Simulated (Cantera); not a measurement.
A freely propagating, adiabatic, planar premixed flame of 4.70 % C₂H₆, 20.1 % O₂, 75.2 % N₂, equivalence ratio 0.82, unburnt at 648 K and 100.0 Torr; unity-Lewis-number transport, grid criteria slope 0.08 and curve 0.16, no radiation.

Model: GRI-Mech 3.0 (53 species, 325 reactions), integrated in Cantera. Unity Lewis numbers drop preferential diffusion, which matters most where H2 and H carry the flame. Burning velocities carry a grid error of a few per cent, more on coarse grids.

Question: Predict: laminar burning velocity; thermal thickness; peak x(CH₂O); peak x(C₂H₂).

Answer: 
| Quantity | Value |
|---|---|
| laminar burning velocity | 128 cm/s |
| thermal thickness | 2.24 mm |
| peak x(CH₂O) | 0.00164 |
| peak x(C₂H₂) | 0.000369 |
